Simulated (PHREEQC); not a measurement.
PHREEQC input (ion-association model, wateq4f.dat):

```
SOLUTION 1
  temp 20
  units mmol/kgw
  pH 7 charge
  S(6) 13.4
  Cu(2) 7
  Cl 22.063
  Ca 11
  Na 0.063
END
```

Output (species under 1e-10 mol/kgw left out):

```
Initial solution 1.

-----------------------------Solution composition------------------------------

	Elements           Molality       Moles

	Ca                1.100e-02   1.100e-02
	Cl                2.206e-02   2.206e-02
	Cu(2)             7.000e-03   7.000e-03
	Na                6.300e-05   6.300e-05
	S(6)              1.340e-02   1.340e-02

----------------------------Description of solution----------------------------

                                       pH  =   2.075      Charge balance
                                       pe  =   4.000
                        Activity of water  =   0.999
                 Ionic strength (mol/kgw)  =   5.922e-02
                       Mass of water (kg)  =   1.000e+00
                 Total alkalinity (eq/kg)  =  -1.280e-02
                       Temperature (°C)  =  20.00
                  Electrical balance (eq)  =   3.647e-14
 Percent error, 100*(Cat-|An|)/(Cat+|An|)  =   0.00
                               Iterations  =   9
                                  Total H  = 1.110252e+02
                                  Total O  = 5.555982e+01

----------------------------Distribution of species----------------------------

                                               Log       Log       Log    mole V
   Species          Molality    Activity  Molality  Activity     Gamma  cm³/mol

   H+              9.933e-03   8.422e-03    -2.003    -2.075    -0.072      0.00
   H2O             5.551e+01   9.990e-01     1.744    -0.000     0.000     18.05
Ca            1.100e-02
   Ca+2            8.643e-03   3.931e-03    -2.063    -2.406    -0.342     (0)
   CaSO4           2.228e-03   2.259e-03    -2.652    -2.646     0.006     (0)
   CaHSO4+         1.292e-04   1.050e-04    -3.889    -3.979    -0.090     (0)
Cl            2.206e-02
   Cl-             2.195e-02   1.762e-02    -1.659    -1.754    -0.095     (0)
   CuCl+           1.152e-04   9.289e-05    -3.939    -4.032    -0.093     (0)
   CuCl2           8.207e-07   8.320e-07    -6.086    -6.080     0.006     (0)
Cu(2)         7.000e-03
   Cu+2            5.409e-03   2.512e-03    -2.267    -2.600    -0.333     (0)
   CuSO4           1.475e-03   1.496e-03    -2.831    -2.825     0.006     (0)
   CuCl+           1.152e-04   9.289e-05    -3.939    -4.032    -0.093     (0)
   CuCl2           8.207e-07   8.320e-07    -6.086    -6.080     0.006     (0)
   CuOH+           3.694e-09   2.980e-09    -8.432    -8.526    -0.093     (0)
Na            6.300e-05
   Na+             6.210e-05   5.060e-05    -4.207    -4.296    -0.089     (0)
   NaSO4-          9.041e-07   7.416e-07    -6.044    -6.130    -0.086     (0)
S(6)          1.340e-02
   SO4-2           6.829e-03   3.020e-03    -2.166    -2.520    -0.354     (0)
   HSO4-           2.738e-03   2.222e-03    -2.563    -2.653    -0.091     (0)
   CaSO4           2.228e-03   2.259e-03    -2.652    -2.646     0.006     (0)
   CuSO4           1.475e-03   1.496e-03    -2.831    -2.825     0.006     (0)
   CaHSO4+         1.292e-04   1.050e-04    -3.889    -3.979    -0.090     (0)
   NaSO4-          9.041e-07   7.416e-07    -6.044    -6.130    -0.086     (0)

------------------------------Saturation indices-------------------------------

  Phase               SI** log IAP   log K(293 K,   1 atm)

  Antlerite       -10.31     -2.02    8.29  Cu3(OH)4SO4
  Atacamite        -8.31     -0.73    7.57  Cu2(OH)3Cl
  Brochantite     -15.81     -0.47   15.34  Cu4(OH)6SO4
  Chalcanthite     -2.46     -5.12   -2.66  CuSO4:5H2O
  Cu(OH)2          -7.28      1.55    8.83  Cu(OH)2
  CuOCuSO4        -15.55     -3.57   11.97  CuO:CuSO4
  CuSO4            -8.36     -5.12    3.24  CuSO4
  Gypsum           -0.35     -4.93   -4.58  CaSO4:2H2O
  H2(g)           -12.15    -15.28   -3.13  H2
  H2O(g)           -1.64     -0.00    1.64  H2O
  Halite           -7.62     -6.05    1.57  NaCl
  Langite         -17.76     -0.48   17.29  Cu4(OH)6SO4:H2O
  Melanothallite   -9.99     -6.11    3.88  CuCl2
  Mirabilite       -9.76    -11.12   -1.35  Na2SO4:10H2O
  O2(g)           -60.61    -63.47   -2.85  O2
  Portlandite     -21.44      1.74   23.19  Ca(OH)2
  Tenorite         -6.26      1.55    7.81  CuO
  Thenardite      -10.94    -11.11   -0.17  Na2SO4

**For a gas, SI = log10(fugacity). Fugacity = pressure * phi / 1 atm.
  For ideal gases, phi = 1.
```

This is a speciation only: nothing precipitates in the calculation. Complexes and solids missing from the database can't appear. Rows of some solids may be left out of the saturation table. The pe isn't typed and stays at its default of 4, so the indices of metals, sulfur and redox gases mean little.
